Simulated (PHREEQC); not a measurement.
Part of a PHREEQC output (ion-association model, phreeqc.dat) (species under 1e-09 mol/kgw left out):

```
Initial solution 1.

-----------------------------Solution composition------------------------------

	Elements           Molality       Moles

	C(4)              2.500e-03   2.500e-03
	K                 5.000e-03   5.000e-03

----------------------------Description of solution----------------------------

                                       pH  =   9.755      Charge balance
                                       pe  =   4.000
    Specific Conductance (µS/cm,  80°C)  = 2072
                        Density (g/cm³)  =   0.97208
                               Volume (L)  =   1.02911
                        Activity of water  =   1.000
                 Ionic strength (mol/kgw)  =   5.893e-03
                       Mass of water (kg)  =   1.000e+00
                 Total alkalinity (eq/kg)  =   5.000e-03
                       Total CO2 (mol/kg)  =   2.500e-03
                       Temperature (°C)  =  80.00
                  Electrical balance (eq)  =  -1.400e-14
 Percent error, 100*(Cat-|An|)/(Cat+|An|)  =  -0.00
                               Iterations  =   9
                                  Total H  = 1.110156e+02
                                  Total O  = 5.551532e+01

----------------------------Distribution of species----------------------------

                                               Log       Log       Log    mole V
   Species          Molality    Activity  Molality  Activity     Gamma  cm³/mol

   OH-             1.608e-03   1.466e-03    -2.794    -2.834    -0.040     -4.58
   H2O             5.551e+01   9.998e-01     1.744    -0.000     0.000     18.54
C(4)          2.500e-03
   HCO3-           1.607e-03   1.471e-03    -2.794    -2.832    -0.038     25.58
   CO3-2           8.926e-04   6.264e-04    -3.049    -3.203    -0.154     -8.92
   CO2             5.628e-07   5.635e-07    -6.250    -6.249     0.001     37.40
K             5.000e-03
   K+              5.000e-03   4.559e-03    -2.301    -2.341    -0.040      9.99

------------------------------Saturation indices-------------------------------

  Phase               SI** log IAP   log K(353 K,   1 atm)

  CO2(g)           -4.35     -6.25   -1.90  CO2
  H2(g)           -27.73    -30.86   -3.13  H2
  H2O(g)           -0.33     -0.00    0.33  H2O
  O2(g)           -12.57    -15.67   -3.11  O2

**For a gas, SI = log10(fugacity). Fugacity = pressure * phi / 1 atm.
  For ideal gases, phi = 1.
```

### Question
What share of the C does its main species hold, and what mean charge does dissolved C carry?

### Answer
HCO3- holds 64 % of the C; over all its species the charge per C is -1.36.

This is a speciation only: nothing precipitates in the calculation. Complexes and solids missing from the database can't appear. Constants without temperature data keep their 25 °C values here. Rows of some solids may be left out of the saturation table. The pe isn't typed and stays at its default of 4, so the indices of metals, sulfur and redox gases mean little. Solids whose constants lack an enthalpy keep their 25 °C log K in the table.
